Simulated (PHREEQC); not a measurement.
Part of a PHREEQC output (ion-association model, phreeqc.dat) (species under 1e-09 mol/kgw left out):

```
Initial solution 1.

-----------------------------Solution composition------------------------------

	Elements           Molality       Moles

	Cl                2.140e-01   2.140e-01
	Na                1.900e-01   1.900e-01
	S(-2)             3.800e-04   3.800e-04
	Zn                1.200e-02   1.200e-02

----------------------------Description of solution----------------------------

                                       pH  =   3.548      Charge balance
                                       pe  =   4.000
    Specific Conductance (µS/cm,  20°C)  = 18526
                        Density (g/cm³)  =   1.00751
                               Volume (L)  =   1.00521
                        Activity of water  =   0.993
                 Ionic strength (mol/kgw)  =   2.226e-01
                       Mass of water (kg)  =   1.000e+00
                 Total alkalinity (eq/kg)  =   4.239e-17
                       Temperature (°C)  =  20.00
                  Electrical balance (eq)  =   4.120e-11
 Percent error, 100*(Cat-|An|)/(Cat+|An|)  =   0.00
                               Iterations  =   8
                                  Total H  = 1.110132e+02
                                  Total O  = 5.550622e+01

----------------------------Distribution of species----------------------------

                                               Log       Log       Log    mole V
   Species          Molality    Activity  Molality  Activity     Gamma  cm³/mol

   H+              3.566e-04   2.834e-04    -3.448    -3.548    -0.100      0.00
   H2O             5.551e+01   9.930e-01     1.744    -0.003     0.000     18.05
Cl            2.140e-01
   Cl-             2.122e-01   1.506e-01    -0.673    -0.822    -0.149     18.30
   ZnCl+           1.354e-03   9.645e-04    -2.868    -3.016    -0.147    -19.68
   ZnCl2           1.416e-04   1.490e-04    -3.849    -3.827     0.022    112.53
   ZnCl3-          3.429e-05   2.442e-05    -4.465    -4.612    -0.147     15.13
   ZnCl4-2         6.113e-06   1.770e-06    -5.214    -5.752    -0.538    146.69
   ZnOHCl          4.942e-08   5.202e-08    -7.306    -7.284     0.022     (0)
Na            1.900e-01
   Na+             1.900e-01   1.415e-01    -0.721    -0.849    -0.128     -1.17
S(-2)         3.800e-04
   Zn(HS)2         1.783e-04   1.877e-04    -3.749    -3.727     0.022     (0)
   H2S             2.343e-05   2.467e-05    -4.630    -4.608     0.022     37.14
   HS-             1.215e-08   8.506e-09    -7.915    -8.070    -0.155     20.74
Zn            1.200e-02
   Zn+2            1.029e-02   2.978e-03    -1.988    -2.526    -0.538    -24.15
   ZnCl+           1.354e-03   9.645e-04    -2.868    -3.016    -0.147    -19.68
   Zn(HS)2         1.783e-04   1.877e-04    -3.749    -3.727     0.022     (0)
   ZnCl2           1.416e-04   1.490e-04    -3.849    -3.827     0.022    112.53
   ZnCl3-          3.429e-05   2.442e-05    -4.465    -4.612    -0.147     15.13
   ZnCl4-2         6.113e-06   1.770e-06    -5.214    -5.752    -0.538    146.69
   ZnOHCl          4.942e-08   5.202e-08    -7.306    -7.284     0.022     (0)
   ZnOH+           1.045e-08   7.778e-09    -7.981    -8.109    -0.128     (0)

------------------------------Saturation indices-------------------------------

  Phase               SI** log IAP   log K(293 K,   1 atm)

  H2(g)           -15.14    -18.22   -3.09  H2
  H2O(g)           -1.64     -0.00    1.63  H2O
  H2S(g)           -3.61    -11.62   -8.00  H2S
  Halite           -3.24     -1.67    1.57  NaCl
  O2(g)           -54.73    -57.58   -2.85  O2
  Sphalerite        4.67     -7.05  -11.72  ZnS
  Sulfur            5.49     10.49    5.00  S
  Zn(OH)2(e)       -6.94      4.56   11.50  Zn(OH)2

**For a gas, SI = log10(fugacity). Fugacity = pressure * phi / 1 atm.
  For ideal gases, phi = 1.
```

**Question.** What share of the Zn does its main species hold, and what mean charge does dissolved Zn carry?

**Answer.** Zn+2 holds 86 % of the Zn; over all its species the charge per Zn is 1.82.

Precipitation was switched off in this run. Saturation is exceeded, for instance for Sphalerite (slow to form); the values hold only as long as no solid forms. Complexes and solids missing from the database can't appear. Rows of some solids may be left out of the saturation table. The pe isn't typed and stays at its default of 4, so the indices of metals, sulfur and redox gases mean little.
